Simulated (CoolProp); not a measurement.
The fluid at 298.15 K and 5.51 MPa is throttled through a valve to 0.203 MPa with no heat exchange. The same conditions are run with several fluids, on thermodynamics alone (safety and materials aside).

Computed with CoolProp (reference Helmholtz-energy equation of state of each fluid (R1234ze(E): Thol 2016; cyclopentane: Gedanitz 2015; n-dodecane: Lemmon 2004; n-decane: Lemmon 2006; cyclohexane: Zhou 2014)).

```tsv
fluid	temperature change (K)	final phase	final density (kg/m³)
R1234ze(E)	(withheld)	(withheld)	(withheld)
cyclopentane	+2.4	liquid	(withheld)
n-dodecane	+2.3	liquid	744
n-decane	+2.3	liquid	(withheld)
cyclohexane	+2.4	liquid	(withheld)
```

Fill in the missing entries.


- R1234ze(E), temperature change (K): -26.7
- R1234ze(E), final phase: two-phase, vapour fraction 0.199
- R1234ze(E), final density (kg/m³): 53.3
- cyclopentane, final density (kg/m³): 738
- n-decane, final density (kg/m³): 725
- cyclohexane, final density (kg/m³): 772
